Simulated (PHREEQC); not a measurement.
PHREEQC input (ion-association model, wateq4f.dat):

```
SOLUTION 1
  temp 30
  units mmol/kgw
  pH 7 charge
  S(6) 1.3
  Cu(2) 1.3
  N(5) 2.8
  Cl 33
  Fe(3) 11
  C(4) 1 CO2(g) -3.5
END
```

Output:

```
Initial solution 1.

-----------------------------Solution composition------------------------------

	Elements           Molality       Moles

	C(4)              9.332e-06   9.332e-06  Equilibrium with CO2(g)
	Cl                3.300e-02   3.300e-02
	Cu(2)             1.300e-03   1.300e-03
	Fe(3)             1.100e-02   1.100e-02
	N(5)              2.800e-03   2.800e-03
	S(6)              1.300e-03   1.300e-03

----------------------------Description of solution----------------------------

                                       pH  =   2.206      Charge balance
                                       pe  =   4.000
                        Activity of water  =   0.999
                 Ionic strength (mol/kgw)  =   5.663e-02
                       Mass of water (kg)  =   1.000e+00
                 Total alkalinity (eq/kg)  =  -2.480e-02
                       Total CO2 (mol/kg)  =   9.332e-06
                       Temperature (°C)  =  30.00
                  Electrical balance (eq)  =  -7.948e-15
 Percent error, 100*(Cat-|An|)/(Cat+|An|)  =  -0.00
                               Iterations  =  13
                                  Total H  = 1.110245e+02
                                  Total O  = 5.552448e+01

----------------------------Distribution of species----------------------------

                                               Log       Log       Log    mole V
   Species          Molality    Activity  Molality  Activity     Gamma  cm³/mol

   H+              7.343e-03   6.224e-03    -2.134    -2.206    -0.072      0.00
   OH-             2.898e-12   2.323e-12   -11.538   -11.634    -0.096     (0)
   H2O             5.551e+01   9.991e-01     1.744    -0.000     0.000     18.09
C(4)          9.332e-06
   CO2             9.331e-06   9.453e-06    -5.030    -5.024     0.006     (0)
   HCO3-           8.690e-10   7.128e-10    -9.061    -9.147    -0.086     (0)
   CuHCO3+         2.510e-10   2.039e-10    -9.600    -9.690    -0.090     (0)
   CuCO3           1.786e-14   1.810e-14   -13.748   -13.742     0.006     (0)
   CO3-2           1.304e-17   5.903e-18   -16.885   -17.229    -0.344     (0)
   Cu(CO3)2-2      3.085e-28   1.345e-28   -27.511   -27.871    -0.361     (0)
Cl            3.300e-02
   Cl-             3.110e-02   2.498e-02    -1.507    -1.602    -0.095     (0)
   FeCl+2          1.662e-03   7.392e-04    -2.779    -3.131    -0.352     (0)
   FeCl2+          8.685e-05   7.056e-05    -4.061    -4.151    -0.090     (0)
   CuCl+           6.051e-05   4.883e-05    -4.218    -4.311    -0.093     (0)
   CuCl2           6.818e-07   6.907e-07    -6.166    -6.161     0.006     (0)
   FeCl3           1.740e-07   1.763e-07    -6.760    -6.754     0.006     (0)
   CuCl3-          8.278e-11   6.679e-11   -10.082   -10.175    -0.093     (0)
   CuCl4-2         2.106e-14   9.369e-15   -13.676   -14.028    -0.352     (0)
Cu(2)         1.300e-03
   Cu+2            1.229e-03   5.708e-04    -2.910    -3.243    -0.333     (0)
   CuCl+           6.051e-05   4.883e-05    -4.218    -4.311    -0.093     (0)
   CuSO4           9.549e-06   9.675e-06    -5.020    -5.014     0.006     (0)
   CuCl2           6.818e-07   6.907e-07    -6.166    -6.161     0.006     (0)
   CuOH+           1.136e-09   9.164e-10    -8.945    -9.038    -0.093     (0)
   CuHCO3+         2.510e-10   2.039e-10    -9.600    -9.690    -0.090     (0)
   CuCl3-          8.278e-11   6.679e-11   -10.082   -10.175    -0.093     (0)
   Cu2(OH)2+2      1.374e-12   5.987e-13   -11.862   -12.223    -0.361     (0)
   Cu(OH)2         3.034e-13   3.073e-13   -12.518   -12.512     0.006     (0)
   CuCl4-2         2.106e-14   9.369e-15   -13.676   -14.028    -0.352     (0)
   CuCO3           1.786e-14   1.810e-14   -13.748   -13.742     0.006     (0)
   Cu(OH)3-        3.659e-24   2.973e-24   -23.437   -23.527    -0.090     (0)
   Cu(CO3)2-2      3.085e-28   1.345e-28   -27.511   -27.871    -0.361     (0)
   Cu(OH)4-2       2.185e-34   9.522e-35   -33.661   -34.021    -0.361     (0)
Fe(3)         1.100e-02
   Fe+3            3.713e-03   8.385e-04    -2.430    -3.077    -0.646     (0)
   FeOH+2          2.610e-03   1.161e-03    -2.583    -2.935    -0.352     (0)
   FeCl+2          1.662e-03   7.392e-04    -2.779    -3.131    -0.352     (0)
   FeSO4+          1.007e-03   8.225e-04    -2.997    -3.085    -0.088     (0)
   Fe2(OH)2+4      8.201e-04   2.960e-05    -3.086    -4.529    -1.443     (0)
   Fe(OH)2+        9.064e-05   7.436e-05    -4.043    -4.129    -0.086     (0)
   FeCl2+          8.685e-05   7.056e-05    -4.061    -4.151    -0.090     (0)
   Fe3(OH)4+5      5.243e-05   2.921e-07    -4.280    -6.534    -2.254     (0)
   FeHSO4+2        3.152e-05   1.374e-05    -4.501    -4.862    -0.361     (0)
   Fe(SO4)2-       1.811e-06   1.472e-06    -5.742    -5.832    -0.090     (0)
   FeCl3           1.740e-07   1.763e-07    -6.760    -6.754     0.006     (0)
   Fe(OH)3         1.881e-09   1.905e-09    -8.726    -8.720     0.006     (0)
   Fe(OH)4-        4.144e-16   3.399e-16   -15.383   -15.469    -0.086     (0)
H(0)          5.155e-16
   H2              2.577e-16   2.611e-16   -15.589   -15.583     0.006     (0)
N(5)          2.800e-03
   NO3-            2.800e-03   2.229e-03    -2.553    -2.652    -0.099     (0)
O(0)          0.000e+00
   O2              0.000e+00   0.000e+00   -59.633   -59.627     0.006     (0)
S(6)          1.300e-03
   FeSO4+          1.007e-03   8.225e-04    -2.997    -3.085    -0.088     (0)
   SO4-2           1.813e-04   8.023e-05    -3.741    -4.096    -0.354     (0)
   HSO4-           6.684e-05   5.426e-05    -4.175    -4.265    -0.091     (0)
   FeHSO4+2        3.152e-05   1.374e-05    -4.501    -4.862    -0.361     (0)
   CuSO4           9.549e-06   9.675e-06    -5.020    -5.014     0.006     (0)
   Fe(SO4)2-       1.811e-06   1.472e-06    -5.742    -5.832    -0.090     (0)

------------------------------Saturation indices-------------------------------

  Phase               SI** log IAP   log K(303 K,   1 atm)

  Antlerite       -13.29     -5.00    8.29  Cu3(OH)4SO4
  Atacamite        -8.59     -1.47    7.11  Cu2(OH)3Cl
  Azurite         -22.58    -19.20    3.38  Cu3(OH)2(CO3)2
  Brochantite     -19.18     -3.84   15.34  Cu4(OH)6SO4
  Chalcanthite     -4.72     -7.34   -2.62  CuSO4:5H2O
  CO2(g)           -3.50     -5.02   -1.52  CO2
  Cu(OH)2          -7.29      1.17    8.46  Cu(OH)2
  Cu2(OH)3NO3     -11.55     -2.52    9.03  Cu2(OH)3NO3
  CuCO3           -10.84    -20.47   -9.63  CuCO3
  CuOCuSO4        -17.27     -6.17   11.10  CuO:CuSO4
  CuSO4           -10.13     -7.34    2.79  CuSO4
  Fe(OH)2.7Cl.3     5.44      2.40   -3.04  Fe(OH)2.7Cl0.3
  Fe(OH)3(a)       -1.35      3.54    4.89  Fe(OH)3
  Goethite          4.72      3.54   -1.18  FeOOH
  H2(g)           -12.41    -15.58   -3.17  H2
  H2O(g)           -1.38     -0.00    1.38  H2O
  Hematite         11.46      7.08   -4.38  Fe2O3
  JarositeH        -0.34     -6.39   -6.06  (H3O)Fe3(SO4)2(OH)6
  Langite         -20.15     -3.84   16.31  Cu4(OH)6SO4:H2O
  Maghemite         0.70      7.08    6.39  Fe2O3
  Malachite       -13.93     -9.02    4.91  Cu2(OH)2CO3
  Melanothallite  -10.03     -6.45    3.58  CuCl2
  O2(g)           -56.70    -59.63   -2.93  O2
  Tenorite         -6.27      1.17    7.44  CuO

**For a gas, SI = log10(fugacity). Fugacity = pressure * phi / 1 atm.
  For ideal gases, phi = 1.
```

This is a speciation only: nothing precipitates in the calculation. Examples of supersaturated solids here: Hematite (slow to form), Goethite (slow to form). Others may be too. Species that the database lacks are ignored. Rows of some solids may be left out of the saturation table. The pe isn't typed and stays at its default of 4, so the indices of metals, sulfur and redox gases mean little.
